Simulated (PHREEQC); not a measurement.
Part of a PHREEQC output (ion-association model, phreeqc.dat) (species under 1e-09 mol/kgw left out):

```
Initial solution 1.

-----------------------------Solution composition------------------------------

	Elements           Molality       Moles

	Ca                8.200e-05   8.200e-05
	Cd                1.600e-03   1.600e-03
	Cl                1.086e-02   1.086e-02

----------------------------Description of solution----------------------------

                                       pH  =   2.166      Charge balance
                                       pe  =   4.000
    Specific Conductance (µS/cm,  25°C)  = 3254
                        Density (g/cm³)  =   0.99745
                               Volume (L)  =   1.00314
                        Activity of water  =   1.000
                 Ionic strength (mol/kgw)  =   1.126e-02
                       Mass of water (kg)  =   1.000e+00
                 Total alkalinity (eq/kg)  =  -7.500e-03
                       Temperature (°C)  =  25.00
                  Electrical balance (eq)  =   1.262e-15
 Percent error, 100*(Cat-|An|)/(Cat+|An|)  =   0.00
                               Iterations  =  10
                                  Total H  = 1.110199e+02
                                  Total O  = 5.550622e+01

----------------------------Distribution of species----------------------------

                                               Log       Log       Log    mole V
   Species          Molality    Activity  Molality  Activity     Gamma  cm³/mol

   H+              7.500e-03   6.821e-03    -2.125    -2.166    -0.041      0.00
   H2O             5.551e+01   9.997e-01     1.744    -0.000     0.000     18.07
Ca            8.200e-05
   Ca+2            8.200e-05   5.386e-05    -4.086    -4.269    -0.183    -17.91
Cd            1.600e-03
   Cd+2            9.685e-04   6.270e-04    -3.014    -3.203    -0.189    -18.52
   CdCl+           6.105e-04   5.476e-04    -3.214    -3.262    -0.047      5.97
   CdCl2           2.083e-05   2.088e-05    -4.681    -4.680     0.001     23.14
   CdCl3-          1.343e-07   1.205e-07    -6.872    -6.919    -0.047     69.39
Cl            1.086e-02
   Cl-             1.021e-02   9.146e-03    -1.991    -2.039    -0.048     18.14
   CdCl+           6.105e-04   5.476e-04    -3.214    -3.262    -0.047      5.97
   CdCl2           2.083e-05   2.088e-05    -4.681    -4.680     0.001     23.14
   CdCl3-          1.343e-07   1.205e-07    -6.872    -6.919    -0.047     69.39

------------------------------Saturation indices-------------------------------

  Phase               SI** log IAP   log K(298 K,   1 atm)

  Cd(OH)2         -12.52      1.13   13.65  Cd(OH)2
  H2(g)           -12.38    -15.48   -3.10  H2
  H2O(g)           -1.50     -0.00    1.50  H2O
  O2(g)           -58.52    -61.42   -2.89  O2

**For a gas, SI = log10(fugacity). Fugacity = pressure * phi / 1 atm.
  For ideal gases, phi = 1.
```

Task: What share of the Cl does its main species hold, and what mean charge does dissolved Cl carry?

Result: Cl- holds 94 % of the Cl; over all its species the charge per Cl is -0.88.

Precipitation was switched off in this run. Rows of some solids may be left out of the saturation table. The pe isn't typed and stays at its default of 4, so the indices of metals, sulfur and redox gases mean little. The printed conductance leaves out ions that have no diffusion coefficient in the database.
